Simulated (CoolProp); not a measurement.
The fluid at 293.15 K and 2.13 MPa (gas) is heated at constant pressure to 359.4 K. The same conditions are run with several fluids, on thermodynamics alone (safety and materials aside).

Model: reference Helmholtz-energy equation of state of each fluid (ethylene: Smukala 2000; hydrogen chloride: Thol 2018; dry air: Lemmon 2000; CHF3 (R23): Penoncello 2003; nitrogen: Span 2000), in CoolProp. Blends and air are pseudo-pure fits.

### Question
Rank ethylene, hydrogen chloride, dry air, CHF3 (R23), nitrogen by heat (kJ/kg), highest first.

### Answer
ethylene (122), nitrogen (70.8), dry air (68.5), hydrogen chloride (66.8), CHF3 (R23) (61.8)

```json
[
 {"fluid": "ethylene", "final density (kg/m³)": "21.4"},
 {"fluid": "hydrogen chloride", "final density (kg/m³)": "28.0"},
 {"fluid": "dry air", "final density (kg/m³)": "20.6"},
 {"fluid": "CHF3 (R23)", "final density (kg/m³)": "54.6"},
 {"fluid": "nitrogen", "final density (kg/m³)": "19.9"}
]
```
